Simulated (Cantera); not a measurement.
A Cantera script and its output.

```python
import numpy as np
import cantera as ct

gas = ct.Solution("gri30.yaml")
gas.TPX = 1448, 1000000, {'CH4': 1, 'CO2': 2.6}
reactor = ct.IdealGasConstPressureReactor(gas, energy="off", clone=False)
net = ct.ReactorNet([reactor])
net.rtol, net.atol = 1e-08, 1e-18
show = ['CH4', 'CO2', 'HO2', 'H2O2', 'CH2CO', 'H2O']
times = np.geomspace(0.0006, 2, 14)

steps = ct.SolutionArray(gas, extra=["t"])
rows = []
print(f"{'t/s':>10s}{'T/K':>9s}{'P/Pa':>11s}" + "".join(f"{s:>11s}" for s in show))
for t in times:
    while net.time < t:
        t_next = net.step()
        steps.append(gas.state, t=t_next)
    rows.append([np.interp(t, steps.t, y) for y in (steps.T, steps.P, *steps(*show).X.T)])
    print(f"{t:10.3e}{rows[-1][0]:9.1f}{rows[-1][1]:11.4g}" + "".join(f"{x:11.3e}" for x in rows[-1][2:]))
rate = np.gradient(steps.T, steps.t)
print("integrator steps:", len(steps.t))
if steps.T.max() > steps.T[0] + 200:
    print(f"time of steepest temperature rise: {steps.t[rate.argmax()]:.4e} s")
gas.TPX = 1448, 1000000, {'CH4': 1, 'CO2': 2.6}
gas.equilibrate("TP")
print(f"equilibrium (TP): T = {gas.T:.1f} K  " + "  ".join(f"{s} {gas[s].X[0]:.3e}" for s in show))
```

Result:

```
       t/s      T/K       P/Pa        CH4        CO2        HO2       H2O2      CH2CO        H2O
 6.000e-04   1448.0      1e+06  2.775e-01  7.222e-01  1.072e-17  1.514e-18  6.247e-12  3.884e-06
 1.120e-03   1448.0      1e+06  2.773e-01  7.222e-01  1.235e-17  1.796e-18  2.482e-11  7.962e-06
 2.090e-03   1448.0      1e+06  2.768e-01  7.221e-01  1.604e-17  2.479e-18  1.059e-10  1.766e-05
 3.901e-03   1448.0      1e+06  2.758e-01  7.219e-01  2.449e-17  4.323e-18  4.970e-10  4.461e-05
 7.280e-03   1448.0      1e+06  2.739e-01  7.214e-01  4.372e-17  9.967e-18  2.534e-09  1.323e-04
 1.359e-02   1448.0      1e+06  2.702e-01  7.197e-01  8.510e-17  2.846e-17  1.327e-08  4.415e-04
 2.536e-02   1448.0      1e+06  2.633e-01  7.154e-01  1.664e-16  8.784e-17  6.898e-08  1.500e-03
 4.732e-02   1448.0      1e+06  2.513e-01  7.057e-01  3.109e-16  2.760e-16  3.191e-07  4.839e-03
 8.832e-02   1448.0      1e+06  2.319e-01  6.855e-01  5.239e-16  8.678e-16  1.164e-06  1.423e-02
 1.648e-01   1448.0      1e+06  2.027e-01  6.471e-01  7.551e-16  2.832e-15  3.570e-06  3.673e-02
 3.077e-01   1448.0      1e+06  1.614e-01  5.806e-01  9.306e-16  9.752e-15  1.033e-05  8.026e-02
 5.742e-01   1448.0      1e+06  1.109e-01  4.890e-01  1.018e-15  3.109e-14  2.638e-05  1.402e-01
 1.072e+00   1448.0      1e+06  6.840e-02  4.050e-01  1.026e-15  7.176e-14  4.382e-05  1.857e-01
 2.000e+00   1448.0      1e+06  5.687e-02  3.571e-01  8.393e-16  8.295e-14  3.825e-05  1.923e-01
integrator steps: 1353
equilibrium (TP): T = 1448.0 K  CH4 2.801e-05  CO2 1.421e-01  HO2 7.945e-17  H2O2 1.362e-14  CH2CO 8.015e-10  H2O 1.436e-01
```

Computed with Cantera and GRI-Mech 3.0 (53 species, 325 reactions).
